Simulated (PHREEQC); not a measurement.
PHREEQC input (ion-association model, wateq4f.dat):

```
SOLUTION 1
  temp 25
  units mol/kgw
  pH 7 charge
  C(4) 0.11
  K 0.1127
END
```

Output (species under 1e-08 mol/kgw left out):

```
Initial solution 1.

-----------------------------Solution composition------------------------------

	Elements           Molality       Moles

	C(4)              1.100e-01   1.100e-01
	K                 1.127e-01   1.127e-01

----------------------------Description of solution----------------------------

                                       pH  =   8.494      Charge balance
                                       pe  =   4.000
                        Activity of water  =   0.996
                 Ionic strength (mol/kgw)  =   1.160e-01
                       Mass of water (kg)  =   1.000e+00
                 Total alkalinity (eq/kg)  =   1.127e-01
                       Total CO2 (mol/kg)  =   1.100e-01
                       Temperature (°C)  =  25.00
                  Electrical balance (eq)  =   1.148e-13
 Percent error, 100*(Cat-|An|)/(Cat+|An|)  =   0.00
                               Iterations  =   6
                                  Total H  = 1.111186e+02
                                  Total O  = 5.583564e+01

----------------------------Distribution of species----------------------------

                                               Log       Log       Log    mole V
   Species          Molality    Activity  Molality  Activity     Gamma  cm³/mol

   OH-             4.145e-06   3.109e-06    -5.382    -5.507    -0.125     (0)
   H2O             5.551e+01   9.962e-01     1.744    -0.002     0.000     18.07
C(4)          1.100e-01
   HCO3-           1.061e-01   8.272e-02    -0.974    -1.082    -0.108     (0)
   CO3-2           3.279e-03   1.209e-03    -2.484    -2.917    -0.433     (0)
   CO2             5.830e-04   5.987e-04    -3.234    -3.223     0.012     (0)
K             1.127e-01
   K+              1.127e-01   8.489e-02    -0.948    -1.071    -0.123     (0)

------------------------------Saturation indices-------------------------------

  Phase               SI** log IAP   log K(298 K,   1 atm)

  CO2(g)           -1.75     -3.22   -1.47  CO2
  H2(g)           -24.99    -28.14   -3.15  H2
  H2O(g)           -1.51     -0.00    1.51  H2O
  O2(g)           -33.22    -36.11   -2.89  O2

**For a gas, SI = log10(fugacity). Fugacity = pressure * phi / 1 atm.
  For ideal gases, phi = 1.
```

No solid was allowed to form. Complexes and solids missing from the database can't appear. Rows of some solids may be left out of the saturation table. The pe isn't typed and stays at its default of 4, so the indices of metals, sulfur and redox gases mean little.
